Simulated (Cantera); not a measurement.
Input: 1 mol FeS₂, 1.4 mol O₂, 0.76 mol N₂.

Equilibrium computed with Cantera from the NASA thermochemical tables; the gas is ideal and each condensed phase is pure. Candidate condensed phases: Fe, FeO, FeS, FeSO₄, FeS₂, Fe₂O₃, Fe₂(SO₄)₃, Fe₃O₄, S; 19 gas species. Metal and sulfide melt together well below either melting point, which pure phases cannot show. Mutual solubility and eutectic melting of coexisting phases are not modelled. The tables' stoichiometric FeO is somewhat more stable than real wüstite, so its field is too wide. FeO, FeS: taken at fixed stoichiometry. Equilibrium is a limit: real reactors are often held back by kinetics, nucleation or transport.

Stable condensed phases, one row left out:

```
T in °C \ P in Pa
            1000    3000    8800   26000   77000  230000  680000 2000000
   1175        A       B       B       B       B       C       C       C
   1075        B       B       B       C       C       C       C       C
   1025        B       B       C       C       C       C       C       C
    975        B       C       C       C       C       C       C       C
    925        C       C       C       C       C       C       C       C
    875        C       C       C       C       C       C       C       C
    825        C       C       C       C       C       C       C       C
    775        C       C       C       C       C       C       C       C
```

A: FeO; B: FeO + FeS; C: FeS + Fe₃O₄.

Problem. Give the row for 1125 °C.

Solution. 1000: FeO + FeS; 3000: FeO + FeS; 8800: FeO + FeS; 26000: FeO + FeS; 77000: FeS + Fe₃O₄; 230000: FeS + Fe₃O₄; 680000: FeS + Fe₃O₄; 2000000: FeS + Fe₃O₄.
